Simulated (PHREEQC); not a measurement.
Part of a PHREEQC output (ion-association model, phreeqc.dat) (species under 1e-09 mol/kgw left out):

```
Initial solution 1.

-----------------------------Solution composition------------------------------

	Elements           Molality       Moles

	F                 7.200e-04   7.200e-04
	Na                1.266e-01   1.266e-01
	P                 4.228e-02   4.228e-02
	Si                1.200e-04   1.200e-04

----------------------------Description of solution----------------------------

                                       pH  =  11.198      Charge balance
                                       pe  =   4.000
    Specific Conductance (µS/cm,  60°C)  = 21850
                        Density (g/cm³)  =   0.99066
                               Volume (L)  =   1.01685
                        Activity of water  =   0.997
                 Ionic strength (mol/kgw)  =   2.042e-01
                       Mass of water (kg)  =   1.000e+00
                 Total alkalinity (eq/kg)  =   8.356e-02
                       Temperature (°C)  =  60.00
                  Electrical balance (eq)  =  -3.469e-17
 Percent error, 100*(Cat-|An|)/(Cat+|An|)  =  -0.00
                               Iterations  =  11
                                  Total H  = 1.110579e+02
                                  Total O  = 5.569783e+01

----------------------------Distribution of species----------------------------

                                               Log       Log       Log    mole V
   Species          Molality    Activity  Molality  Activity     Gamma  cm³/mol

   OH-             2.201e-02   1.518e-02    -1.657    -1.819    -0.161     -3.18
   H2O             5.551e+01   9.968e-01     1.744    -0.001     0.000     18.32
F             7.200e-04
   F-              6.959e-04   4.800e-04    -3.157    -3.319    -0.161     -1.24
   NaF             2.411e-05   2.527e-05    -4.618    -4.597     0.020      8.15
Na            1.266e-01
   Na+             1.251e-01   9.149e-02    -0.903    -1.039    -0.136      0.22
   NaHPO4-         1.450e-03   1.061e-03    -2.838    -2.974    -0.136     54.47
   NaF             2.411e-05   2.527e-05    -4.618    -4.597     0.020      8.15
P             4.228e-02
   HPO4-2          2.169e-02   5.947e-03    -1.664    -2.226    -0.562      6.89
   PO4-3           1.913e-02   7.909e-04    -1.718    -3.102    -1.384    -22.79
   NaHPO4-         1.450e-03   1.061e-03    -2.838    -2.974    -0.136     54.47
   H2PO4-          6.965e-07   5.095e-07    -6.157    -6.293    -0.136     33.07
Si            1.200e-04
   H3SiO4-         1.018e-04   7.145e-05    -3.992    -4.146    -0.154     28.50
   H2SiO4-2        1.710e-05   4.895e-06    -4.767    -5.310    -0.543     (0)
   H4SiO4          1.097e-06   1.150e-06    -5.960    -5.939     0.020     50.07

------------------------------Saturation indices-------------------------------

  Phase               SI** log IAP   log K(333 K,   1 atm)

  Chalcedony       -2.75     -5.94   -3.19  SiO2
  H2(g)           -30.54    -33.68   -3.14  H2
  H2O(g)           -0.71     -0.00    0.71  H2O
  O2(g)           -11.85    -14.91   -3.06  O2
  Quartz           -2.42     -5.94   -3.52  SiO2
  SiO2(a)          -3.48     -5.94   -2.45  SiO2

**For a gas, SI = log10(fugacity). Fugacity = pressure * phi / 1 atm.
  For ideal gases, phi = 1.
```

Q: What share of the F does its main species hold, and what mean charge does dissolved F carry?

A: F- holds 97 % of the F; over all its species the charge per F is -0.97.

Precipitation was switched off in this run. Complexes and solids missing from the database can't appear. At this temperature some constants are extrapolated from 25 °C, and those without enthalpy data are left unchanged. SiF6-2 is the database's only silicon fluoride. Rows of some solids may be left out of the saturation table. The pe isn't typed and stays at its default of 4, so the indices of metals, sulfur and redox gases mean little. Solids whose constants lack an enthalpy keep their 25 °C log K in the table.
